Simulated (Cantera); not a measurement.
Cantera with NASA thermochemical tables; ideal gases at 1 bar, condensed phases pure. Values are per mole of reaction as written; species without (g) are pure solids or liquids, kept so even where they would boil at 1 bar. VN: taken at fixed stoichiometry.

Between 300 and 1198 K, where is each reaction favourable under standard conditions?
- 6 NO(g) + 3 V₂O₅ = 7 O₃(g) + 6 VN
- 2 NH₃(g) + V₂O₅ = 2 VN + 4 OH(g) + H₂O(g)


- 6 NO(g) + 3 V₂O₅ = 7 O₃(g) + 6 VN: ΔG° is 3722 kJ at 300 K and 3603 kJ at 1198 K; it stays positive (K < 1). ΔH° is 3551 kJ and ΔS° -44 J/K at 1198 K.
- 2 NH₃(g) + V₂O₅ = 2 VN + 4 OH(g) + H₂O(g): ΔG° is 979 kJ at 300 K and 562 kJ at 1198 K; it stays positive (K < 1). ΔH° is 1048 kJ and ΔS° 405 J/K at 1198 K.
